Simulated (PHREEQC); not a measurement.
PHREEQC input (ion-association model, phreeqc.dat):

```
SOLUTION 1
  temp 11
  units mol/kgw
  pH 7 charge
  P 0.58
  Na 1.08059
  F 0.5
  Cl 0.00059
END
```

Output (species under 1e-12 mol/kgw left out):

```
Initial solution 1.

-----------------------------Solution composition------------------------------

	Elements           Molality       Moles

	Cl                5.900e-04   5.900e-04
	F                 5.000e-01   5.000e-01
	Na                1.081e+00   1.081e+00
	P                 5.800e-01   5.800e-01

----------------------------Description of solution----------------------------

                                       pH  =   4.750      Charge balance
                                       pe  =   4.000
    Specific Conductance (µS/cm,  11°C)  = 40524
                        Density (g/cm³)  =   1.06912
                               Volume (L)  =   1.02011
                        Activity of water  =   0.965
                 Ionic strength (mol/kgw)  =   1.005e+00
                       Mass of water (kg)  =   1.000e+00
                 Total alkalinity (eq/kg)  =  -2.559e-10
                       Temperature (°C)  =  11.00
                  Electrical balance (eq)  =   9.252e-09
 Percent error, 100*(Cat-|An|)/(Cat+|An|)  =   0.00
                               Iterations  =   9
                                  Total H  = 1.121724e+02
                                  Total O  = 5.782622e+01

----------------------------Distribution of species----------------------------

                                               Log       Log       Log    mole V
   Species          Molality    Activity  Molality  Activity     Gamma  cm³/mol

   H+              2.378e-05   1.776e-05    -4.624    -4.750    -0.127      0.00
   OH-             2.985e-10   1.745e-10    -9.525    -9.758    -0.233     -3.03
   H2O             5.551e+01   9.647e-01     1.744    -0.016     0.000     18.02
Cl            5.900e-04
   Cl-             5.900e-04   3.626e-04    -3.229    -3.441    -0.211     18.27
F             5.000e-01
   F-              4.062e-01   2.375e-01    -0.391    -0.624    -0.233     -0.84
   NaF             7.992e-02   1.007e-01    -1.097    -0.997     0.100      6.61
   HF2-            4.965e-03   3.950e-03    -2.304    -2.403    -0.099     21.98
   HF              3.932e-03   4.956e-03    -2.405    -2.305     0.100     11.71
Na            1.081e+00
   Na+             9.980e-01   7.370e-01    -0.001    -0.133    -0.132     -1.05
   NaF             7.992e-02   1.007e-01    -1.097    -0.997     0.100      6.61
   NaHPO4-         2.636e-03   1.739e-03    -2.579    -2.760    -0.181     91.00
P             5.800e-01
   H2PO4-          5.698e-01   3.758e-01    -0.244    -0.425    -0.181     35.22
   HPO4-2          6.940e-03   1.210e-03    -2.159    -2.917    -0.759     10.22
   NaHPO4-         2.636e-03   1.739e-03    -2.579    -2.760    -0.181     91.00
   H3PO4           6.546e-04   8.251e-04    -3.184    -3.084     0.100     46.46
   PO4-3           2.035e-09   2.289e-11    -8.691   -10.640    -1.949    -15.68

------------------------------Saturation indices-------------------------------

  Phase               SI** log IAP   log K(284 K,   1 atm)

  H2(g)           -17.53    -20.59   -3.06  H2
  H2O(g)           -1.90     -0.02    1.88  H2O
  Halite           -5.13     -3.57    1.56  NaCl
  O2(g)           -53.20    -55.98   -2.78  O2

**For a gas, SI = log10(fugacity). Fugacity = pressure * phi / 1 atm.
  For ideal gases, phi = 1.
```

Precipitation was switched off in this run. Caution: at this ionic strength the ion-association model is outside its range; a Pitzer model would be the better tool where its parameters exist. Complexes and solids missing from the database can't appear. At this temperature some constants are extrapolated from 25 °C, and those without enthalpy data are left unchanged. Rows of some solids may be left out of the saturation table. The pe isn't typed and stays at its default of 4, so the indices of metals, sulfur and redox gases mean little. Solids whose constants lack an enthalpy keep their 25 °C log K in the table.
